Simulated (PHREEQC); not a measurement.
Predominance of Al at 40 °C: total Al 0.0009 mol/kgw, in an inert sodium salt; pH is set by adding NaOH or an inert acid, and the ionic strength runs from 0.10 to 0.15 mol/kgw over the map. No CO2 enters from the air. The second axis is log10 of total F in mol/kgw; Al is present as Al, under 0.21 atm of O2. Only these solids could form: Gibbsite.  Each point names the form that holds most of the Al.

All values are PHREEQC results (ion-association model, wateq4f.dat), not measurements.

```
log total F | pH from 2 to 12 in steps of 0.83
  -2.6 | 6  6  4  4  4  1  1  1  1  1  1  3  3
  -3.1 | 5  5  5  1  1  1  1  1  1  1  1  3  3
  -3.6 | 2  2  2  1  1  1  1  1  1  1  1  3  3
  -4.1 | 2  2  2  1  1  1  1  1  1  1  1  3  3
  -4.6 | 2  2  2  1  1  1  1  1  1  1  1  3  3
  -5.1 | 2  2  2  1  1  1  1  1  1  1  1  3  3
  -5.6 | 2  2  2  1  1  1  1  1  1  1  1  3  3
  -6.1 | 2  2  2  1  1  1  1  1  1  1  1  3  3
  -6.6 | 2  2  2  1  1  1  1  1  1  1  1  3  3
  -7.1 | 2  2  2  1  1  1  1  1  1  1  1  3  3
  -7.6 | 2  2  2  1  1  1  1  1  1  1  1  3  3
  -8.1 | 2  2  2  1  1  1  1  1  1  1  1  3  3
  -8.6 | 2  2  2  1  1  1  1  1  1  1  1  3  3
```

Key: 1 = Gibbsite (solid), 2 = Al+3, 3 = Al(OH)4-, 4 = AlF3 (aq), 5 = AlF+2, 6 = AlF2+.

Phases and species missing from the database can't appear, and slow reactions may keep a real system off this map. At this temperature some constants are extrapolated from 25 °C, and those without enthalpy data are left unchanged. Fluoro complexes past AlF4- and FeF3 are missing from the database.
